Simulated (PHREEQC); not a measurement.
## Acid rinse or clean: speciation

A solution holds 0.21 mol/kgw H2SO4, 0.00033 mol/kgw FeCl3 and 8.1e-05 mol/kgw MgCl2, at 25 °C. Closed to the air; pH follows from the charge balance.

All values are PHREEQC results (ion-association model, wateq4f.dat), not measurements.

Problem. Give the saturation index SI = log(IAP/K) of Goethite (FeOOH), Epsomite (MgSO4:7H2O), Hematite (Fe2O3), before anything precipitates. Which could form?

Solution. Goethite -2.73; Epsomite -4.79; Hematite -3.44. All of them are undersaturated. (pH 0.73.)

A positive SI says that a solid can form, not how fast.
